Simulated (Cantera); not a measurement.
Source: NASA polynomial tables (part measured, part estimated), evaluated in Cantera. Values are per mole of reaction as written; species without (g) are pure solids or liquids, kept so even where they would boil at 1 bar. TiO, FeO: taken at fixed stoichiometry.

Ti + O₂(g) = TiO₂

```tsv
T (K)	ΔH° (kJ)	ΔS° (J/K)	ΔG° (kJ)	log10 K	condensed phases
1100	-938.7	-176.1	-744.9	35.37	Ti(α), TiO₂(rutile)
1300	(withheld)	(withheld)	(withheld)	(withheld)	Ti(β), TiO₂(rutile)
1500	(withheld)	(withheld)	(withheld)	(withheld)	Ti(β), TiO₂(rutile)
1700	(withheld)	(withheld)	(withheld)	(withheld)	Ti(β), TiO₂(rutile)
1900	-937.2	-175.7	-603.4	16.59	Ti(β), TiO₂(rutile)
2100	(withheld)	(withheld)	(withheld)	(withheld)	Ti(l), TiO₂(rutile)
2300	-883.2	-151.1	-535.8	12.17	Ti(l), TiO₂(l)
```

### Question
Complete the blanks.

### Answer

- 1300, ΔH° (kJ): -940.9
- 1300, ΔS° (J/K): -178.2
- 1300, ΔG° (kJ): -709.3
- 1300, log10 K: 28.50
- 1500, ΔH° (kJ): -939.1
- 1500, ΔS° (J/K): -176.8
- 1500, ΔG° (kJ): -673.8
- 1500, log10 K: 23.46
- 1700, ΔH° (kJ): -937.8
- 1700, ΔS° (J/K): -176.0
- 1700, ΔG° (kJ): -638.6
- 1700, log10 K: 19.62
- 2100, ΔH° (kJ): -952.6
- 2100, ΔS° (J/K): -183.6
- 2100, ΔG° (kJ): -567.1
- 2100, log10 K: 14.10
